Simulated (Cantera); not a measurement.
What does this Cantera script print?

```python
import numpy as np
import cantera as ct

gas_names = """
    TiCL3 C2H4 C2H6 CHCL3 CCL4
""".split()
cond_names = """
    TiC(s) TiC(L) Ti(a) Ti(b) Ti(L) TiCL4(L)
""".split()


# ... load() reads the species with a 1 bar reference pressure and builds the phases ...
species = {s.name: s for s in load("nasa_gas.yaml", gas_names) + load("nasa_condensed.yaml", cond_names)}
# Each term lists the table entries of one substance; the one whose range holds T is used.
reactions = {
    '2 TiCl3(g) + 5 C2H4(g) = 2 TiC + 3 C2H6(g) + 2 CHCl3(g)':
        [(-2, ['TiCL3']), (-5, ['C2H4']), (2, ['TiC(s)', 'TiC(L)']), (3, ['C2H6']), (2, ['CHCL3'])],
    '2 Ti + CCl4(g) = TiC + TiCl4':
        [(-2, ['Ti(a)', 'Ti(b)', 'Ti(L)']), (-1, ['CCL4']), (1, ['TiC(s)', 'TiC(L)']), (1, ['TiCL4(L)'])],
}


def pick(names, T):
    return next(species[n] for n in names if species[n].thermo.min_temp <= T <= species[n].thermo.max_temp)


results = []
for label, terms in reactions.items():
    print(label)
    print("     T/K   dH/kJ  dS/(J/K)   dG/kJ   log10 K")
    for T in [350, 375, 400, 425, 450, 475, 500, 525, 550]:
        used = [(nu, pick(names, T)) for nu, names in terms]
        dH = sum(nu * s.thermo.h(T) for nu, s in used) / 1e6
        dS = sum(nu * s.thermo.s(T) for nu, s in used) / 1e3
        dG = dH - T * dS / 1e3
        logK = -dG * 1e6 / (ct.gas_constant * T * np.log(10))
        results.append((label, T, dH, dS, dG, logK, [s.name for _, s in used]))
        print(f"{T:8g} {dH:8.1f} {dS:8.1f} {dG:8.1f} {logK:8.2f}")
```

It prints:

```
2 TiCl3(g) + 5 C2H4(g) = 2 TiC + 3 C2H6(g) + 2 CHCl3(g)
     T/K   dH/kJ  dS/(J/K)   dG/kJ   log10 K
     350     -9.5   -403.1    131.6   -19.64
     375     -9.4   -403.0    141.7   -19.73
     400     -9.4   -402.8    151.7   -19.82
     425     -9.2   -402.4    161.8   -19.89
     450     -9.1   -402.1    171.9   -19.95
     475     -8.9   -401.6    181.9   -20.00
     500     -8.6   -401.2    191.9   -20.05
     525     -8.4   -400.7    202.0   -20.09
     550     -8.1   -400.2    212.0   -20.13
2 Ti + CCl4(g) = TiC + TiCl4
     T/K   dH/kJ  dS/(J/K)   dG/kJ   log10 K
     350   -890.2    -87.8   -859.5   128.27
     375   -889.1    -84.8   -857.3   119.41
     400   -888.0    -82.0   -855.2   111.68
     425   -887.0    -79.5   -853.2   104.86
     450   -885.9    -77.1   -851.3    98.81
     475   -884.9    -74.9   -849.4    93.40
     500   -883.9    -72.8   -847.5    88.54
     525   -882.9    -70.8   -845.7    84.14
     550   -881.9    -68.9   -844.0    80.15
```

Cantera with NASA thermochemical tables; ideal gases at 1 bar, condensed phases pure. TiC: taken at fixed stoichiometry. Condensed species are held in their standard states even where they would react or evaporate.
